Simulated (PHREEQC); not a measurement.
PHREEQC input (ion-association model, wateq4f.dat):

```
SOLUTION_SPECIES
  PO4-3 + 3H+ = H3PO4  # constants of phreeqc.dat
    -log_k 21.721
    -delta_h -10.1 kJ
SOLUTION 1
  temp 45
  units mol/kgw
  pH 7 charge
  P 0.07
  B 8.2e-05
  Na 0.003191
  Cl 0.00315
END
```

Output (species under 1e-12 mol/kgw left out):

```
Initial solution 1.

-----------------------------Solution composition------------------------------

	Elements           Molality       Moles

	B                 8.200e-05   8.200e-05
	Cl                3.150e-03   3.150e-03
	Na                3.191e-03   3.191e-03
	P                 7.000e-02   7.000e-02

----------------------------Description of solution----------------------------

                                       pH  =   1.775      Charge balance
                                       pe  =   4.000
                        Activity of water  =   0.998
                 Ionic strength (mol/kgw)  =   2.224e-02
                       Mass of water (kg)  =   1.000e+00
                 Total alkalinity (eq/kg)  =  -6.996e-02
                       Temperature (°C)  =  45.00
                  Electrical balance (eq)  =  -5.695e-14
 Percent error, 100*(Cat-|An|)/(Cat+|An|)  =  -0.00
                               Iterations  =  12
                                  Total H  = 1.112226e+02
                                  Total O  = 5.578646e+01

----------------------------Distribution of species----------------------------

                                               Log       Log       Log    mole V
   Species          Molality    Activity  Molality  Activity     Gamma  cm³/mol

   H+              1.905e-02   1.680e-02    -1.720    -1.775    -0.055      0.00
   OH-             2.726e-12   2.334e-12   -11.565   -11.632    -0.067     (0)
   H2O             5.551e+01   9.984e-01     1.744    -0.001     0.000     18.19
B             8.200e-05
   H3BO3           8.200e-05   8.242e-05    -4.086    -4.084     0.002     (0)
   H2BO3-          4.672e-12   3.974e-12   -11.331   -11.401    -0.070     (0)
Cl            3.150e-03
   Cl-             3.150e-03   2.700e-03    -2.502    -2.569    -0.067     (0)
Na            3.191e-03
   Na+             3.191e-03   2.752e-03    -2.496    -2.560    -0.064     (0)
   NaHPO4-         4.206e-10   3.644e-10    -9.376    -9.438    -0.062     (0)
P             7.000e-02
   H3PO4           5.091e-02   5.117e-02    -1.293    -1.291     0.002     (0)
   H2PO4-          1.909e-02   1.654e-02    -1.719    -1.781    -0.062     (0)
   HPO4-2          1.216e-07   6.790e-08    -6.915    -7.168    -0.253     (0)
   NaHPO4-         4.206e-10   3.644e-10    -9.376    -9.438    -0.062     (0)

------------------------------Saturation indices-------------------------------

  Phase               SI** log IAP   log K(318 K,   1 atm)

  H2(g)           -11.55    -14.78   -3.23  H2
  H2O(g)           -1.03     -0.00    1.03  H2O
  Halite           -6.75     -5.13    1.62  NaCl
  O2(g)           -53.76    -56.77   -3.01  O2

**For a gas, SI = log10(fugacity). Fugacity = pressure * phi / 1 atm.
  For ideal gases, phi = 1.
```

Precipitation was switched off in this run. H3PO4, which wateq4f.dat lacks, is added to it with the constant of phreeqc.dat. Away from 25 °C the constants follow the database's enthalpies or fits; those with neither stay at their 25 °C values. Rows of some solids may be left out of the saturation table. The pe isn't typed and stays at its default of 4, so the indices of metals, sulfur and redox gases mean little. Solids whose constants lack an enthalpy keep their 25 °C log K in the table.
